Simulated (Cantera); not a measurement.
Predominance diagram of Mg at 1575 K against the partial pressures of O₂ and F₂ (log10, bar). Source: NASA polynomial tables (part measured, part estimated), evaluated in Cantera. Candidates: Mg(l), MgF₂(l), MgO(s). Only these pure phases compete in this equilibrium. Not in the tables: oxide halides.

```
log p(F₂) \ log p(O₂)
        columns: -19, -18, -17.1, -16.2, -15.2, -14.2, -13.3, -12.4, -11.4, -10.5, -9.5, -8.6, -7.6, -6.6, -5.7, -4.8, -3.8, -2.9, -1.9, -0.9, 0
      1  A A A A A A A A A A A A A A A A A A A A A
   -1.8  B B B B B B B B B B B B B B B B B B B B B
   -4.5  B B B B B B B B B B B B B B B B B B B B B
   -7.2  B B B B B B B B B B B B B B B B B B B B B
    -10  B B B B B B B B B B B B B B B B B B B B B
  -12.8  B B B B B B B B B B B B B B B B B B B B B
  -15.5  B B B B B B B B B B B B B B B B B B C C C
  -18.2  B B B B B B B B B B B B C C C C C C C C C
    -21  B B B B B B C C C C C C C C C C C C C C C
```

A: out of reach (another gas would pass 10 bar, or a non-metal would condense); B: MgF₂(l); C: MgO(s).
